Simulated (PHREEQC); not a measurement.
Part of a PHREEQC output (ion-association model, phreeqc.dat) (species under 1e-09 mol/kgw left out):

```
Initial solution 1.

-----------------------------Solution composition------------------------------

	Elements           Molality       Moles

	C(4)              1.200e-01   1.200e-01
	Cl                1.500e-01   1.500e-01
	K                 2.500e-01   2.500e-01
	Na                1.500e-01   1.500e-01
	P                 1.000e-02   1.000e-02

----------------------------Description of solution----------------------------

                                       pH  =  10.648      Charge balance
                                       pe  =   4.000
    Specific Conductance (µS/cm,  25°C)  = 32533
                        Density (g/cm³)  =   1.01824
                               Volume (L)  =   1.00833
                        Activity of water  =   0.989
                 Ionic strength (mol/kgw)  =   4.467e-01
                       Mass of water (kg)  =   1.000e+00
                 Total alkalinity (eq/kg)  =   2.400e-01
                       Total CO2 (mol/kg)  =   1.200e-01
                       Temperature (°C)  =  25.00
                  Electrical balance (eq)  =  -5.662e-10
 Percent error, 100*(Cat-|An|)/(Cat+|An|)  =  -0.00
                               Iterations  =  10
                                  Total H  = 1.110338e+02
                                  Total O  = 5.590691e+01

----------------------------Distribution of species----------------------------

                                               Log       Log       Log    mole V
   Species          Molality    Activity  Molality  Activity     Gamma  cm³/mol

   OH-             6.938e-04   4.451e-04    -3.159    -3.352    -0.193     -3.02
   H2O             5.551e+01   9.891e-01     1.744    -0.005     0.000     18.07
C(4)          1.200e-01
   CO3-2           7.218e-02   1.716e-02    -1.142    -1.765    -0.624     -2.66
   NaCO3-          3.570e-02   2.610e-02    -1.447    -1.583    -0.136      1.67
   HCO3-           1.179e-02   8.229e-03    -1.929    -2.085    -0.156     26.31
   NaHCO3          3.411e-04   3.780e-04    -3.467    -3.423     0.045      1.80
   CO2             3.796e-07   4.207e-07    -6.421    -6.376     0.045     34.43
Cl            1.500e-01
   Cl-             1.500e-01   9.862e-02    -0.824    -1.006    -0.182     18.66
K             2.500e-01
   K+              2.492e-01   1.624e-01    -0.603    -0.789    -0.186      9.53
   KHPO4-          7.544e-04   5.268e-04    -3.122    -3.278    -0.156     39.22
Na            1.500e-01
   Na+             1.136e-01   8.168e-02    -0.945    -1.088    -0.143     -0.67
   NaCO3-          3.570e-02   2.610e-02    -1.447    -1.583    -0.136      1.67
   NaHPO4-         3.795e-04   2.650e-04    -3.421    -3.577    -0.156     65.37
   NaHCO3          3.411e-04   3.780e-04    -3.467    -3.423     0.045      1.80
P             1.000e-02
   HPO4-2          7.431e-03   1.664e-03    -2.129    -2.779    -0.650      9.11
   PO4-3           1.434e-03   3.335e-05    -2.843    -4.477    -1.633    -18.27
   KHPO4-          7.544e-04   5.268e-04    -3.122    -3.278    -0.156     39.22
   NaHPO4-         3.795e-04   2.650e-04    -3.421    -3.577    -0.156     65.37
   H2PO4-          8.630e-07   6.026e-07    -6.064    -6.220    -0.156     34.32

------------------------------Saturation indices-------------------------------

  Phase               SI** log IAP   log K(298 K,   1 atm)

  CO2(g)           -4.91     -6.38   -1.47  CO2
  H2(g)           -29.34    -32.45   -3.10  H2
  H2O(g)           -1.51     -0.00    1.50  H2O
  Halite           -3.66     -2.09    1.57  NaCl
  O2(g)           -24.61    -27.50   -2.89  O2
  Sylvite          -2.70     -1.80    0.90  KCl

**For a gas, SI = log10(fugacity). Fugacity = pressure * phi / 1 atm.
  For ideal gases, phi = 1.
```

Problem. What share of the C does its main species hold, and what mean charge does dissolved C carry?

Solution. CO3-2 holds 60 % of the C; over all its species the charge per C is -1.60.

No solid was allowed to form. Complexes and solids missing from the database can't appear. Rows of some solids may be left out of the saturation table. The pe isn't typed and stays at its default of 4, so the indices of metals, sulfur and redox gases mean little.
